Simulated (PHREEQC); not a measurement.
Part of a PHREEQC output (ion-association model, wateq4f.dat) (species under 1e-09 mol/kgw left out):

```
Initial solution 1.

-----------------------------Solution composition------------------------------

	Elements           Molality       Moles

	Cl                4.001e-01   4.001e-01
	Na                2.600e-02   2.600e-02
	Ni                2.000e-01   2.000e-01
	S(6)              1.300e-02   1.300e-02

----------------------------Description of solution----------------------------

                                       pH  =   4.256      Charge balance
                                       pe  =   4.000
                        Activity of water  =   0.990
                 Ionic strength (mol/kgw)  =   4.975e-01
                       Mass of water (kg)  =   1.000e+00
                 Total alkalinity (eq/kg)  =  -8.100e-05
                       Temperature (°C)  =  25.00
                  Electrical balance (eq)  =   8.024e-10
 Percent error, 100*(Cat-|An|)/(Cat+|An|)  =   0.00
                               Iterations  =   7
                                  Total H  = 1.110125e+02
                                  Total O  = 5.555822e+01

----------------------------Distribution of species----------------------------

                                               Log       Log       Log    mole V
   Species          Molality    Activity  Molality  Activity     Gamma  cm³/mol

   H+              7.258e-05   5.549e-05    -4.139    -4.256    -0.117      0.00
   H2O             5.551e+01   9.903e-01     1.744    -0.004     0.000     18.07
Cl            4.001e-01
   Cl-             3.369e-01   2.169e-01    -0.473    -0.664    -0.191     (0)
   NiCl+           3.115e-02   2.284e-02    -1.507    -1.641    -0.135     (0)
   NiCl2           1.604e-02   1.798e-02    -1.795    -1.745     0.050     (0)
Na            2.600e-02
   Na+             2.586e-02   1.833e-02    -1.587    -1.737    -0.149     (0)
   NaSO4-          1.404e-04   9.718e-05    -3.853    -4.012    -0.160     (0)
Ni            2.000e-01
   Ni+2            1.451e-01   4.191e-02    -0.838    -1.378    -0.539     (0)
   NiCl+           3.115e-02   2.284e-02    -1.507    -1.641    -0.135     (0)
   NiCl2           1.604e-02   1.798e-02    -1.795    -1.745     0.050     (0)
   NiSO4           7.708e-03   8.644e-03    -2.113    -2.063     0.050     (0)
   Ni(SO4)2-2      1.700e-06   4.910e-07    -5.770    -6.309    -0.539     (0)
   NiOH+           1.408e-07   1.033e-07    -6.851    -6.986    -0.135     (0)
S(6)          1.300e-02
   NiSO4           7.708e-03   8.644e-03    -2.113    -2.063     0.050     (0)
   SO4-2           5.139e-03   1.058e-03    -2.289    -2.976    -0.687     (0)
   NaSO4-          1.404e-04   9.718e-05    -3.853    -4.012    -0.160     (0)
   HSO4-           8.560e-06   5.706e-06    -5.068    -5.244    -0.176     (0)
   Ni(SO4)2-2      1.700e-06   4.910e-07    -5.770    -6.309    -0.539     (0)

------------------------------Saturation indices-------------------------------

  Phase               SI** log IAP   log K(298 K,   1 atm)

  Bunsenite        -5.32      7.13   12.45  NiO
  H2(g)           -16.51    -19.66   -3.15  H2
  H2O(g)           -1.51     -0.00    1.51  H2O
  Halite           -3.98     -2.40    1.58  NaCl
  Mirabilite       -5.38     -6.49   -1.11  Na2SO4:10H2O
  Morenosite       -2.02     -4.38   -2.36  NiSO4:7H2O
  Ni(OH)2          -3.67      7.13   10.80  Ni(OH)2
  Ni4(OH)6SO4     -14.98     17.02   32.00  Ni4(OH)6SO4
  O2(g)           -50.17    -53.07   -2.89  O2
  Retgersite       -2.34     -4.38   -2.04  NiSO4:6H2O
  Thenardite       -6.27     -6.45   -0.18  Na2SO4

**For a gas, SI = log10(fugacity). Fugacity = pressure * phi / 1 atm.
  For ideal gases, phi = 1.
```

Problem. What share of the S does its main species hold, and what mean charge does dissolved S carry?

Solution. NiSO4 holds 59 % of the S; over all its species the charge per S is -0.80.

No solid was allowed to form. Complexes and solids missing from the database can't appear. Rows of some solids may be left out of the saturation table. The pe isn't typed and stays at its default of 4, so the indices of metals, sulfur and redox gases mean little.
